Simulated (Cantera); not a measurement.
What does this Cantera script print?

```python
import numpy as np
import cantera as ct

gas_names = """
    HCL H
""".split()
cond_names = """
    TiCL2(s) TiCL3(s)
""".split()


# ... load() reads the species with a 1 bar reference pressure and builds the phases ...
species = {s.name: s for s in load("nasa_gas.yaml", gas_names) + load("nasa_condensed.yaml", cond_names)}
# Each term lists the table entries of one substance; the one whose range holds T is used.
reactions = {
    'HCl(g) + TiCl2 = H(g) + TiCl3':
        [(-1, ['HCL']), (-1, ['TiCL2(s)']), (1, ['H']), (1, ['TiCL3(s)'])],
}


def pick(names, T):
    return next(species[n] for n in names if species[n].thermo.min_temp <= T <= species[n].thermo.max_temp)


results = []
for label, terms in reactions.items():
    print(label)
    print("     T/K   dH/kJ  dS/(J/K)   dG/kJ   log10 K")
    for T in [500, 550, 600, 650, 700, 750, 800, 850, 900, 950]:
        used = [(nu, pick(names, T)) for nu, names in terms]
        dH = sum(nu * s.thermo.h(T) for nu, s in used) / 1e6
        dS = sum(nu * s.thermo.s(T) for nu, s in used) / 1e3
        dG = dH - T * dS / 1e3
        logK = -dG * 1e6 / (ct.gas_constant * T * np.log(10))
        results.append((label, T, dH, dS, dG, logK, [s.name for _, s in used]))
        print(f"{T:8g} {dH:8.1f} {dS:8.1f} {dG:8.1f} {logK:8.2f}")
```

It prints:

```
HCl(g) + TiCl2 = H(g) + TiCl3
     T/K   dH/kJ  dS/(J/K)   dG/kJ   log10 K
     500    107.5    -10.8    112.9   -11.80
     550    108.3     -9.3    113.4   -10.77
     600    109.0     -8.0    113.8    -9.91
     650    109.8     -6.8    114.2    -9.18
     700    110.5     -5.8    114.5    -8.55
     750    111.1     -4.9    114.8    -7.99
     800    111.8     -4.0    115.0    -7.51
     850    112.4     -3.3    115.2    -7.08
     900    113.0     -2.6    115.3    -6.69
     950    113.5     -2.0    115.5    -6.35
```

Source: NASA polynomial tables (part measured, part estimated), evaluated in Cantera. Condensed species are held in their standard states even where they would react or evaporate.
